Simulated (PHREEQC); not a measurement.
PHREEQC input (Pitzer model, pitzer.dat):

```
SOLUTION 1
  temp 25
  units mol/kgw
  pH 7 charge
  Li 0.12
  Si 0.0002
END
```

Output (species under 1e-10 mol/kgw left out):

```
Initial solution 1.

-----------------------------Solution composition------------------------------

	Elements           Molality       Moles

	Li                1.200e-01   1.200e-01
	Si                2.000e-04   2.000e-04

----------------------------Description of solution----------------------------

                                       pH  =  12.932      Charge balance
                                       pe  =   4.000
    Specific Conductance (µS/cm,  25°C)  = 23300
                        Density (g/cm³)  =   1.00049
                               Volume (L)  =   1.00239
                        Activity of water  =   0.996
                 Ionic strength (mol/kgw)  =   1.201e-01
                       Mass of water (kg)  =   1.000e+00
                 Total alkalinity (eq/kg)  =   1.200e-01
                       Temperature (°C)  =  25.00
                  Electrical balance (eq)  =  -2.432e-10
 Percent error, 100*(Cat-|An|)/(Cat+|An|)  =  -0.00
                               Iterations  =  17
                         Gamma iterations  =   3
                      Osmotic coefficient  =   0.91417
                         Density of water  =   0.99704
                                  Total H  = 1.111326e+02
                                  Total O  = 5.562669e+01

----------------------------Distribution of species----------------------------

                                                    MacInnes  MacInnes
                                MacInnes       Log       Log       Log    mole V
   Species          Molality    Activity  Molality  Activity     Gamma  cm³/mol

   OH-             1.197e-01   8.625e-02    -0.922    -1.064    -0.142     -3.68
   H2O             5.551e+01   9.961e-01     1.744    -0.002     0.000     18.07
Li            1.200e-01
   Li+             1.200e-01   9.137e-02    -0.921    -1.039    -0.118     -1.12
Si            2.000e-04
   H2SiO4-2        1.269e-04   2.987e-05    -3.896    -4.525    -0.628     (0)
   H3SiO4-         7.304e-05   5.134e-05    -4.136    -4.290    -0.153     28.27
   H4SiO4          3.932e-08   4.070e-08    -7.405    -7.390     0.015     52.08

------------------------------Saturation indices-------------------------------

  Phase               SI** log IAP   log K(298 K,   1 atm)

  Chalcedony       -3.84     -7.39   -3.55  SiO2
  H2O(g)           -1.50     -0.00    1.50  H2O
  Quartz           -3.41     -7.39   -3.98  SiO2
  SiO2(a)          -4.73     -7.39   -2.66  SiO2

**For a gas, SI = log10(fugacity). Fugacity = pressure * phi / 1 atm.
  For ideal gases, phi = 1.
```

This is a speciation only: nothing precipitates in the calculation. Complexes and solids missing from the database can't appear. Rows of some solids may be left out of the saturation table. The pe isn't typed and stays at its default of 4, so the indices of metals, sulfur and redox gases mean little.
